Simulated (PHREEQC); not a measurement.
Part of a PHREEQC output (ion-association model, wateq4f.dat) (species under 1e-09 mol/kgw left out):

```
Initial solution 1.

-----------------------------Solution composition------------------------------

	Elements           Molality       Moles

	B                 1.300e-02   1.300e-02
	C(4)              1.500e-02   1.500e-02
	Cs                1.500e-01   1.500e-01
	Na                3.000e-02   3.000e-02

----------------------------Description of solution----------------------------

                                       pH  =  12.393      Charge balance
                                       pe  =   4.000
                        Activity of water  =   0.994
                 Ionic strength (mol/kgw)  =   1.868e-01
                       Mass of water (kg)  =   1.000e+00
                 Total alkalinity (eq/kg)  =   1.800e-01
                       Total CO2 (mol/kg)  =   1.500e-02
                       Temperature (°C)  =  45.00
                  Electrical balance (eq)  =  -8.327e-17
 Percent error, 100*(Cat-|An|)/(Cat+|An|)  =  -0.00
                               Iterations  =  10
                                  Total H  = 1.111755e+02
                                  Total O  = 5.572725e+01

----------------------------Distribution of species----------------------------

                                               Log       Log       Log    mole V
   Species          Molality    Activity  Molality  Activity     Gamma  cm³/mol

   OH-             1.370e-01   9.650e-02    -0.863    -1.015    -0.152     (0)
   H2O             5.551e+01   9.942e-01     1.744    -0.003     0.000     18.19
B             1.300e-02
   H2BO3-          1.300e-02   8.819e-03    -1.886    -2.055    -0.168     (0)
   H3BO3           4.221e-06   4.406e-06    -5.375    -5.356     0.019     (0)
C(4)          1.500e-02
   CO3-2           1.088e-02   3.318e-03    -1.964    -2.479    -0.516     (0)
   NaCO3-          4.096e-03   3.044e-03    -2.388    -2.517    -0.129     (0)
   HCO3-           2.836e-05   2.108e-05    -4.547    -4.676    -0.129     (0)
   NaHCO3          2.174e-07   2.269e-07    -6.663    -6.644     0.019     (0)
Cs            1.500e-01
   Cs+             1.500e-01   1.112e-01    -0.824    -0.954    -0.130     (0)
Na            3.000e-02
   Na+             2.590e-02   1.914e-02    -1.587    -1.718    -0.131     (0)
   NaCO3-          4.096e-03   3.044e-03    -2.388    -2.517    -0.129     (0)
   NaHCO3          2.174e-07   2.269e-07    -6.663    -6.644     0.019     (0)

------------------------------Saturation indices-------------------------------

  Phase               SI** log IAP   log K(318 K,   1 atm)

  CO2(g)           -9.11    -10.78   -1.67  CO2
  H2(g)           -32.79    -36.02   -3.23  H2
  H2O(g)           -1.03     -0.00    1.03  H2O
  Nahcolite        -6.02     -6.39   -0.38  NaHCO3
  Natron           -5.35     -5.94   -0.59  Na2CO3:10H2O
  O2(g)           -11.29    -14.30   -3.01  O2
  Thermonatrite    -5.91     -5.92   -0.00  Na2CO3:H2O
  Trona           -10.69    -12.31   -1.62  NaHCO3:Na2CO3:2H2O

**For a gas, SI = log10(fugacity). Fugacity = pressure * phi / 1 atm.
  For ideal gases, phi = 1.
```

Q: What share of the Na does its main species hold, and what mean charge does dissolved Na carry?

A: Na+ holds 86 % of the Na; over all its species the charge per Na is 0.73.

Precipitation was switched off in this run. Away from 25 °C the constants follow the database's enthalpies or fits; those with neither stay at their 25 °C values. Rows of some solids may be left out of the saturation table. The pe isn't typed and stays at its default of 4, so the indices of metals, sulfur and redox gases mean little. Solids whose constants lack an enthalpy keep their 25 °C log K in the table.
